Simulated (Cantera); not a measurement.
A Cantera script and what it prints.

```python
import numpy as np
import cantera as ct

gas_names = """
    CL TiCL4 CCL4
""".split()
cond_names = """
    C(gr) TiCL3(s) TiC(s) TiC(L) TiCL2(s)
""".split()


# ... load() reads the species with a 1 bar reference pressure and builds the phases ...
species = {s.name: s for s in load("nasa_gas.yaml", gas_names) + load("nasa_condensed.yaml", cond_names)}
# Each term lists the table entries of one substance; the one whose range holds T is used.
reactions = {
    'C + TiCl3 = TiC + 3 Cl(g)':
        [(-1, ['C(gr)']), (-1, ['TiCL3(s)']), (1, ['TiC(s)', 'TiC(L)']), (3, ['CL'])],
    '3 TiCl4(g) + TiC = CCl4(g) + 4 TiCl2':
        [(-3, ['TiCL4']), (-1, ['TiC(s)', 'TiC(L)']), (1, ['CCL4']), (4, ['TiCL2(s)'])],
    'CCl4(g) + TiC = 2 C + TiCl4(g)':
        [(-1, ['CCL4']), (-1, ['TiC(s)', 'TiC(L)']), (2, ['C(gr)']), (1, ['TiCL4'])],
}


def pick(names, T):
    return next(species[n] for n in names if species[n].thermo.min_temp <= T <= species[n].thermo.max_temp)


results = []
for label, terms in reactions.items():
    print(label)
    print("     T/K   dH/kJ  dS/(J/K)   dG/kJ   log10 K")
    for T in [300, 350, 400, 450, 500, 550, 600, 650, 700, 750]:
        used = [(nu, pick(names, T)) for nu, names in terms]
        dH = sum(nu * s.thermo.h(T) for nu, s in used) / 1e6
        dS = sum(nu * s.thermo.s(T) for nu, s in used) / 1e3
        dG = dH - T * dS / 1e3
        logK = -dG * 1e6 / (ct.gas_constant * T * np.log(10))
        results.append((label, T, dH, dS, dG, logK, [s.name for _, s in used]))
        print(f"{T:8g} {dH:8.1f} {dS:8.1f} {dG:8.1f} {logK:8.2f}")
```

It prints:

```
C + TiCl3 = TiC + 3 Cl(g)
     T/K   dH/kJ  dS/(J/K)   dG/kJ   log10 K
     300    901.5    374.3    789.3  -137.42
     350    901.3    373.5    770.6  -115.00
     400    901.1    373.0    751.9   -98.19
     450    901.0    372.7    733.3   -85.11
     500    900.9    372.5    714.6   -74.66
     550    900.8    372.3    696.0   -66.10
     600    900.7    372.1    677.4   -58.97
     650    900.5    371.8    658.8   -52.94
     700    900.3    371.5    640.2   -47.77
     750    900.1    371.2    621.7   -43.30
3 TiCl4(g) + TiC = CCl4(g) + 4 TiCl2
     T/K   dH/kJ  dS/(J/K)   dG/kJ   log10 K
     300    316.0   -429.3    444.8   -77.44
     350    318.1   -422.8    466.1   -69.55
     400    320.2   -417.1    487.0   -63.60
     450    322.4   -411.9    507.8   -58.94
     500    324.7   -407.0    528.2   -55.18
     550    327.2   -402.3    548.5   -52.09
     600    329.8   -397.9    568.5   -49.49
     650    332.5   -393.5    588.3   -47.27
     700    335.3   -389.3    607.8   -45.36
     750    338.3   -385.2    627.2   -43.68
CCl4(g) + TiC = 2 C + TiCl4(g)
     T/K   dH/kJ  dS/(J/K)   dG/kJ   log10 K
     300   -483.3     32.0   -492.9    85.82
     350   -483.6     31.2   -494.5    73.80
     400   -483.9     30.2   -496.0    64.77
     450   -484.4     29.2   -497.5    57.75
     500   -484.8     28.2   -498.9    52.12
     550   -485.3     27.3   -500.3    47.52
     600   -485.8     26.5   -501.7    43.67
     650   -486.2     25.7   -503.0    40.42
     700   -486.7     25.1   -504.2    37.63
     750   -487.1     24.5   -505.5    35.20
```

Standard-state values (1 bar) from the NASA 1993 polynomials, evaluated with Cantera. TiC: taken at fixed stoichiometry. Condensed species are held in their standard states even where they would react or evaporate.
